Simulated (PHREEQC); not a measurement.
PHREEQC input (Pitzer model, pitzer.dat):

```
SOLUTION 1
  temp 52
  units mol/kgw
  pH 7 charge
  K 1.014
  S(6) 0.017
END
```

Output (species under 1e-10 mol/kgw left out):

```
Initial solution 1.

-----------------------------Solution composition------------------------------

	Elements           Molality       Moles

	K                 1.014e+00   1.014e+00
	S(6)              1.700e-02   1.700e-02

----------------------------Description of solution----------------------------

                                       pH  =  13.124      Charge balance
                                       pe  =   4.000
    Specific Conductance (µS/cm,  52°C)  = 279617
                        Density (g/cm³)  =   1.03463
                               Volume (L)  =   1.02254
                        Activity of water  =   0.965
                 Ionic strength (mol/kgw)  =   1.031e+00
                       Mass of water (kg)  =   1.000e+00
                 Total alkalinity (eq/kg)  =   9.800e-01
                       Temperature (°C)  =  52.00
                  Electrical balance (eq)  =  -6.133e-09
 Percent error, 100*(Cat-|An|)/(Cat+|An|)  =  -0.00
                               Iterations  =  18
                         Gamma iterations  =   4
                      Osmotic coefficient  =   0.98140
                         Density of water  =   0.98711
                                  Total H  = 1.119924e+02
                                  Total O  = 5.655422e+01

----------------------------Distribution of species----------------------------

                                                    MacInnes  MacInnes
                                MacInnes       Log       Log       Log    mole V
   Species          Molality    Activity  Molality  Activity     Gamma  cm³/mol

   OH-             9.800e-01   7.900e-01    -0.009    -0.102    -0.094     -1.50
   H2O             5.551e+01   9.651e-01     1.744    -0.015     0.000     18.25
K             1.014e+00
   K+              1.014e+00   6.460e-01     0.006    -0.190    -0.196     10.46
S(6)          1.700e-02
   SO4-2           1.700e-02   1.278e-03    -1.770    -2.893    -1.124     20.31

------------------------------Saturation indices-------------------------------

  Phase               SI** log IAP   log K(325 K,   1 atm)

  Arcanite         -1.66     -3.27   -1.62  K2SO4
  H2O(g)           -0.89     -0.02    0.87  H2O
  Misenite        -89.71   -100.51  -10.81  K8H6(SO4)7

**For a gas, SI = log10(fugacity). Fugacity = pressure * phi / 1 atm.
  For ideal gases, phi = 1.
```

Precipitation was switched off in this run. Species that the database lacks are ignored. In brines, pH and single-ion activities rest on the MacInnes convention. At this temperature some constants are extrapolated from 25 °C, and those without enthalpy data are left unchanged. Rows of some solids may be left out of the saturation table. The pe isn't typed and stays at its default of 4, so the indices of metals, sulfur and redox gases mean little. Solids whose constants lack an enthalpy keep their 25 °C log K in the table.
